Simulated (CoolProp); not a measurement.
A single-stage vapour-compression cycle with the fluid: evaporating at 301.15 K (dew point), condensing at 343.15 K (bubble point), superheat 2 K, subcooling 0 K, compressor efficiency 0.6, no pressure losses. The same conditions are run with several fluids, on thermodynamics alone (safety and materials aside).

Values from CoolProp's reference Helmholtz-energy equation of state of each fluid (fluoroethane (R161): Wu 2012; R21: Platzer 1990; n-perfluoropentane: Gao 2022; n-perfluorohexane: Gao 2022; 1-butene: Lemmon 2005; n-pentane: Thol 2019). The equations of Platzer and Polt are older, rougher fits.

| fluid | cooling COP | pressure ratio | discharge temperature (K) | refrigerating effect (kJ/kg) | volumetric capacity (kJ/m³) |
|---|---|---|---|---|---|
| fluoroethane (R161) | 3.18 | 2.67 | 372.3 | 232 | 5350 |
| R21 | 3.72 | 3.34 | 387.0 | 184 | 1610 |
| n-perfluoropentane | 2.77 | 3.79 | 343.2 | 46.6 | 542 |
| n-perfluorohexane | 2.85 | 4.59 | 343.1 | 48.4 | 223 |
| 1-butene | 3.45 | 2.95 | 357.4 | 257 | 2050 |
| n-pentane | 3.54 | 3.72 | 349.2 | 265 | 600 |

The compression ends wet for: n-perfluoropentane; n-perfluorohexane.
